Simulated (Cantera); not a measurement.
Feed: 1 mol CH₄, 0.028 mol CO₂, 34 mol N₂, held at 0.133 bar.

Cantera equilibrium calculation (NASA polynomials, part measured and part estimated; ideal gas, pure solids and liquids). Candidate condensed phases: C, C₆H₆, C₇H₈, C₈H₁₈, H₂O; 169 gas species. Ions and electrons are included (thermal ionisation). Equilibrium is a limit: real reactors are often held back by kinetics, nucleation or transport.

### Question
Which condensed phases are stable at each of these points (T (°C)): 1727, 2227, 2727, 3227, 3727, 4227, 4727?

### Answer
```json
[
 {"T (°C)": "1727", "condensed phases": "C(graphite)", "C condensed (%)": "82.0"},
 {"T (°C)": "2227", "condensed phases": "C(graphite)", "C condensed (%)": "35.9"},
 {"T (°C)": "2727", "condensed phases": "gas only", "C condensed (%)": "0.0"},
 {"T (°C)": "3227", "condensed phases": "gas only", "C condensed (%)": "0.0"},
 {"T (°C)": "3727", "condensed phases": "gas only", "C condensed (%)": "0.0"},
 {"T (°C)": "4227", "condensed phases": "gas only", "C condensed (%)": "0.0"},
 {"T (°C)": "4727", "condensed phases": "gas only", "C condensed (%)": "0.0"}
]
```

From 1727 °C to 2227 °C the condensed part is C(graphite). From 2727 °C to 4727 °C nothing is condensed.
